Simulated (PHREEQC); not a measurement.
Na2CO3 is added in steps, without added water, to 1 kg of water holding 4.5 mmol/kgw CdSO4, 0.27 mmol/kgw Na2SO4 and 1.1 mmol/kgw HCl, at 87 °C. O2 is buffered at 0.21 atm. No CO2 enters from the air. Nothing may precipitate in this run.

Base run: PHREEQC, ion-association model, wateq4f.dat. Each further column changes one thing. The table gives CdOH+ (mol/kgw).

| Na2CO3 added (mol) | base | metal-ligand complexes left out | Davies equation for every ion | all activity coefficients set to 1 | Debye-Hückel limiting law |
|---|---|---|---|---|---|
| 0 | 1.46e-8 | 2.36e-8 | 1.47e-8 | 1.60e-8 | 1.43e-8 |
| 0.0002083 | 2.36e-8 | 3.88e-8 | 2.38e-8 | 2.58e-8 | 2.31e-8 |
| 0.0004167 | 6.06e-8 | 1.01e-7 | 6.11e-8 | 6.60e-8 | 5.92e-8 |
| 0.000625 | 4.40e-6 | 6.42e-6 | 4.39e-6 | 5.31e-6 | 4.19e-6 |
| 0.0008333 | 2.54e-5 | 3.58e-5 | 2.54e-5 | 3.02e-5 | 2.43e-5 |
| 0.001042 | 8.12e-5 | 0.000104 | 8.11e-5 | 9.14e-5 | 7.86e-5 |
| 0.00125 | 0.000200 | 0.000230 | 0.000200 | 0.000212 | 0.000197 |
| 0.001458 | 0.000355 | 0.000393 | 0.000355 | 0.000367 | 0.000352 |
| 0.001667 | 0.000520 | 0.000570 | 0.000520 | 0.000532 | 0.000515 |
| 0.001875 | 0.000684 | 0.000750 | 0.000684 | 0.000697 | 0.000678 |
| 0.002083 | 0.000844 | 0.000931 | 0.000844 | 0.000858 | 0.000837 |
| 0.002292 | 0.000998 | 0.00111 | 0.000999 | 0.00101 | 0.000990 |
| 0.0025 | 0.00115 | 0.00129 | 0.00115 | 0.00116 | 0.00114 |

In at least one series the solution becomes supersaturated in solids that the run did not let form, among them Cd(OH)2, Otavite. Away from 25 °C the constants follow the database's enthalpies or fits; those with neither stay at their 25 °C values.
